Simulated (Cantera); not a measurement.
Input: 1 mol PbO, 11 mol CO, 0.16 mol N₂, 0.58 mol C, equilibrated at 5.00 bar.

These are equilibrium values from Cantera (NASA tables, ideal gas, pure condensed phases), not measurements of a reactor. Candidate condensed phases: C, Pb, PbO, PbO₂, Pb₃O₄; 27 gas species. Gases not in the tables: (PbO)n polymers. Rates play no part.

Question: Which condensed phases are stable at each of these points (T (°C)): 802, 952, 1102, 1252, 1402, 1552, 1702, 1852, 2002, 2152?

Answer: 
```
T (°C)     condensed phases  Pb condensed (%)
------  -------------------  ----------------
802     C(graphite) + Pb(l)             100.0
952     C(graphite) + Pb(l)              99.8
1102                  Pb(l)              98.5
1252                  Pb(l)              92.6
1402                  Pb(l)              73.3
1552                  Pb(l)              19.6
1702               gas only               0.0
1852               gas only               0.0
2002               gas only               0.0
2152               gas only               0.0
```

From 802 °C to 952 °C the condensed part is C(graphite) + Pb(l). From 1102 °C to 1552 °C the condensed part is Pb(l). From 1702 °C to 2152 °C nothing is condensed.
